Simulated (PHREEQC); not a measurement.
Part of a PHREEQC output (ion-association model, phreeqc.dat) (species under 1e-09 mol/kgw left out):

```
Initial solution 1.

-----------------------------Solution composition------------------------------

	Elements           Molality       Moles

	Cl                1.300e-04   1.300e-04
	F                 2.000e-02   2.000e-02
	K                 1.601e-01   1.601e-01
	Na                2.000e-02   2.000e-02
	P                 1.600e-01   1.600e-01

----------------------------Description of solution----------------------------

                                       pH  =   4.578      Charge balance
                                       pe  =   4.000
    Specific Conductance (µS/cm,  20°C)  = 13432
                        Density (g/cm³)  =   1.01387
                               Volume (L)  =   1.00863
                        Activity of water  =   0.994
                 Ionic strength (mol/kgw)  =   1.808e-01
                       Mass of water (kg)  =   1.000e+00
                 Total alkalinity (eq/kg)  =  -2.410e-10
                       Temperature (°C)  =  20.00
                  Electrical balance (eq)  =   7.134e-10
 Percent error, 100*(Cat-|An|)/(Cat+|An|)  =   0.00
                               Iterations  =  11
                                  Total H  = 1.113324e+02
                                  Total O  = 5.614622e+01

----------------------------Distribution of species----------------------------

                                               Log       Log       Log    mole V
   Species          Molality    Activity  Molality  Activity     Gamma  cm³/mol

   H+              3.293e-05   2.643e-05    -4.482    -4.578    -0.095      0.00
   H2O             5.551e+01   9.939e-01     1.744    -0.003     0.000     18.05
Cl            1.300e-04
   Cl-             1.300e-04   9.423e-05    -3.886    -4.026    -0.140     18.26
F             2.000e-02
   F-              1.933e-02   1.386e-02    -1.714    -1.858    -0.145     -1.03
   HF              4.822e-04   5.027e-04    -3.317    -3.299     0.018     12.26
   NaF             1.147e-04   1.196e-04    -3.940    -3.922     0.018      7.06
   HF2-            3.406e-05   2.564e-05    -4.468    -4.591    -0.123     22.16
K             1.601e-01
   K+              1.600e-01   1.155e-01    -0.796    -0.938    -0.142      9.15
   KHPO4-          8.151e-05   6.144e-05    -4.089    -4.212    -0.123     39.03
Na            2.000e-02
   Na+             1.987e-02   1.500e-02    -1.702    -1.824    -0.122     -1.23
   NaF             1.147e-04   1.196e-04    -3.940    -3.922     0.018      7.06
   NaHPO4-         1.059e-05   7.981e-06    -4.975    -5.098    -0.123     45.68
P             1.600e-01
   H2PO4-          1.586e-01   1.196e-01    -0.800    -0.922    -0.123     33.86
   HPO4-2          8.772e-04   2.729e-04    -3.057    -3.564    -0.507      8.27
   H3PO4           4.201e-04   4.380e-04    -3.377    -3.359     0.018     47.12
   KHPO4-          8.151e-05   6.144e-05    -4.089    -4.212    -0.123     39.03
   NaHPO4-         1.059e-05   7.981e-06    -4.975    -5.098    -0.123     45.68

------------------------------Saturation indices-------------------------------

  Phase               SI** log IAP   log K(293 K,   1 atm)

  H2(g)           -17.20    -20.28   -3.09  H2
  H2O(g)           -1.64     -0.00    1.63  H2O
  Halite           -7.42     -5.85    1.57  NaCl
  O2(g)           -50.60    -53.46   -2.85  O2
  Sylvite          -5.84     -4.96    0.87  KCl

**For a gas, SI = log10(fugacity). Fugacity = pressure * phi / 1 atm.
  For ideal gases, phi = 1.
```

What share of the F does its main species hold, and what mean charge does dissolved F carry?

F- holds 97 % of the F; over all its species the charge per F is -0.97.

No solid was allowed to form. Complexes and solids missing from the database can't appear. Rows of some solids may be left out of the saturation table. The pe isn't typed and stays at its default of 4, so the indices of metals, sulfur and redox gases mean little.
